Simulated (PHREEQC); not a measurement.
Part of a PHREEQC output (ion-association model, wateq4f.dat) (species under 1e-09 mol/kgw left out):

```
Initial solution 1.

-----------------------------Solution composition------------------------------

	Elements           Molality       Moles

	Cd                2.700e-02   2.700e-02
	Cl                5.466e-02   5.466e-02
	K                 6.600e-04   6.600e-04

----------------------------Description of solution----------------------------

                                       pH  =   5.681      Charge balance
                                       pe  =   4.000
                        Activity of water  =   0.999
                 Ionic strength (mol/kgw)  =   4.590e-02
                       Mass of water (kg)  =   1.000e+00
                 Total alkalinity (eq/kg)  =  -1.986e-18
                       Temperature (°C)  =  20.00
                  Electrical balance (eq)  =  -1.654e-15
 Percent error, 100*(Cat-|An|)/(Cat+|An|)  =  -0.00
                               Iterations  =   7
                                  Total H  = 1.110124e+02
                                  Total O  = 5.550622e+01

----------------------------Distribution of species----------------------------

                                               Log       Log       Log    mole V
   Species          Molality    Activity  Molality  Activity     Gamma  cm³/mol

   H+              2.431e-06   2.086e-06    -5.614    -5.681    -0.066      0.00
   OH-             3.972e-09   3.251e-09    -8.401    -8.488    -0.087     (0)
   H2O             5.551e+01   9.989e-01     1.744    -0.000     0.000     18.05
Cd            2.700e-02
   CdCl+           1.553e-02   1.285e-02    -1.809    -1.891    -0.082     (0)
   Cd+2            9.903e-03   4.642e-03    -2.004    -2.333    -0.329     (0)
   CdCl2           1.534e-03   1.550e-03    -2.814    -2.810     0.005     (0)
   CdCl3-          3.228e-05   2.671e-05    -4.491    -4.573    -0.082     (0)
   CdOHCl          2.256e-06   2.280e-06    -5.647    -5.642     0.005     (0)
   CdOH+           1.532e-07   1.268e-07    -6.815    -6.897    -0.082     (0)
   Cd2OH+3         1.689e-08   3.071e-09    -7.772    -8.513    -0.740     (0)
Cl            5.466e-02
   Cl-             3.596e-02   2.948e-02    -1.444    -1.530    -0.086     (0)
   CdCl+           1.553e-02   1.285e-02    -1.809    -1.891    -0.082     (0)
   CdCl2           1.534e-03   1.550e-03    -2.814    -2.810     0.005     (0)
   CdCl3-          3.228e-05   2.671e-05    -4.491    -4.573    -0.082     (0)
   CdOHCl          2.256e-06   2.280e-06    -5.647    -5.642     0.005     (0)
K             6.600e-04
   K+              6.600e-04   5.411e-04    -3.180    -3.267    -0.086     (0)

------------------------------Saturation indices-------------------------------

  Phase               SI** log IAP   log K(293 K,   1 atm)

  Cd(gamma)       -24.15    -10.33   13.82  Cd
  Cd(OH)2          -4.62      9.03   13.65  Cd(OH)2
  Cd(OH)2(a)       -4.96      9.03   13.99  Cd(OH)2
  CdCl2            -4.77     -5.39   -0.62  CdCl2
  CdCl2:2.5H2O     -3.43     -5.40   -1.96  CdCl2:2.5H2O
  CdCl2:H2O        -3.71     -5.39   -1.69  CdCl2:H2O
  CdMetal         -24.05    -10.33   13.72  Cd
  CdOHCl           -1.80      1.82    3.61  CdOHCl
  H2(g)           -19.36    -22.49   -3.13  H2
  H2O(g)           -1.64     -0.00    1.64  H2O
  Monteponite      -5.05      9.03   14.08  CdO
  O2(g)           -46.19    -49.04   -2.85  O2

**For a gas, SI = log10(fugacity). Fugacity = pressure * phi / 1 atm.
  For ideal gases, phi = 1.
```

Q: What share of the Cd does its main species hold, and what mean charge does dissolved Cd carry?

A: CdCl+ holds 58 % of the Cd; over all its species the charge per Cd is 1.31.

Precipitation was switched off in this run. Rows of some solids may be left out of the saturation table. The pe isn't typed and stays at its default of 4, so the indices of metals, sulfur and redox gases mean little.
